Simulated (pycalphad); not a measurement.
# Effect of Cu content in Mg-Si-Cu

Source of the numbers: pycalphad with the COST 507 light-alloy database (1999); pressure 1 atm. The database dates from 1999; later assessments differ in places, in temperatures and in the compounds included. Amounts are mole fractions of atoms. Kinetics are ignored, which matters at the lower temperatures.

One of these alloys has its liquidus at 910 K, its solidus at 752 K, and holds hcp 0.95, CUMG2 0.03, MG2SI 0.02 at 400 K. Which?
A. Mg-0.8Si-1.7Cu (at.%)
B. Mg-0.8Si-0.85Cu (at.%)
C. Mg-0.8Si-0.21Cu (at.%)

B, Mg-0.8Si-0.85Cu (at.%). The others: Mg-0.8Si-0.21Cu (at.%), liquidus 915, solidus 752; Mg-0.8Si-1.7Cu (at.%), liquidus 903, solidus 752

Database names, with the compositions (at.%) that they take in these runs: MG2SI: Mg 67 Si 33; CUMG2: Mg 67 Cu 33.
